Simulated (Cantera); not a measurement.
Source: NASA polynomial tables (part measured, part estimated), evaluated in Cantera. Values are per mole of reaction as written; species without (g) are pure solids or liquids, kept so even where they would boil at 1 bar.

Question: Between 2073 and 2573 K, where is each reaction favourable under standard conditions?
- B2O3 ⇌ O3(g) + 2 B

Answer: 
- B2O3 ⇌ O3(g) + 2 B: ΔG° is 1076 kJ at 2073 K and 996 kJ at 2573 K; it stays positive (K < 1). ΔH° is 1470 kJ and ΔS° 184 J/K at 2573 K.
